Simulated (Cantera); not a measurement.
**Thermodynamics of silicon oxide and oxynitride deposition, feed TEOS + H2O**

Input: 1 mol TEOS, a varied amount of H2O, at 383 Torr.

Method: chemical equilibrium by Gibbs-energy minimisation in Cantera with the NASA 1993 tables (ideal gas, pure condensed phases). Candidate condensed phases: C, C6H6, C7H8, C8H18, H2O, Si, SiC, SiO2; 123 gas species. The feed counts by its element totals alone. Mutual solubility and eutectic melting of coexisting phases are not modelled. The tables hold silica as quartz up to 1696 K and as liquid above; real silica turns to tridymite and cristobalite and melts near 1996 K. Gases not in the tables: Si(OH)4. Kinetics and transport are ignored.

Stable condensed phases:

```
T in °C \ n(H2O) in mol
         0.88  1.6  2.3  3.1  3.8  4.6  5.3    6  6.8  7.5
   1402     A    A    A    B    B    B    B    C    C    C
   1377     A    A    A    B    B    B    B    C    C    C
   1352     D    D    D    E    E    E    E    C    C    C
   1327     E    E    E    E    E    E    E    C    C    C
   1302     E    E    E    E    E    E    E    C    C    C
   1277     E    E    E    E    E    E    E    C    C    C
   1252     E    E    E    E    E    E    E    C    C    C
   1227     E    E    E    E    E    E    E    C    C    C
   1202     E    E    E    E    E    E    E    C    C    C
   1177     E    E    E    E    E    E    E    C    C    C
   1152     E    E    E    E    E    E    E    C    C    C
```

A: C + SiC; B: SiC + SiO2; C: SiO2; D: C + SiC + SiO2; E: C + SiO2.
